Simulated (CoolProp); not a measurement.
Acetone at 293.15 K and 13 MPa is throttled through a valve to 5.23 MPa with no heat exchange. Each further row changes one setting.

Computed with CoolProp (reference Helmholtz-energy equation of state, Lemmon 2006). It is a short technical equation, of lower accuracy than the large ones.

```csv
case,temperature change (K),final density (kg/m³)
as stated,+2.8,792
outlet pressure 1.57 MPa,+4.1,787
outlet pressure 6.8 MPa,+2.3,794
```
